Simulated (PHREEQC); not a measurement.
A solution holds 0.008 mol FeCl3, 0.0067 mol MgSO4, 0.049 mol HCl and 0.00071 mol Na2SO4 per kg of water, at 25 °C. Closed to the air; pH follows from the charge balance.

Equilibrium calculation in PHREEQC: ion-association model, phreeqc.dat.

Problem. Give the saturation index SI = log(IAP/K) of Fe(OH)3(a) (Fe(OH)3), Goethite (FeOOH), Hematite (Fe2O3), Halite (NaCl), before anything precipitates. Which could form?

Solution. Fe(OH)3(a) -4.02; Goethite +1.87; Hematite +5.75; Halite -5.78. Supersaturated: Goethite, Hematite. (pH 1.42.)
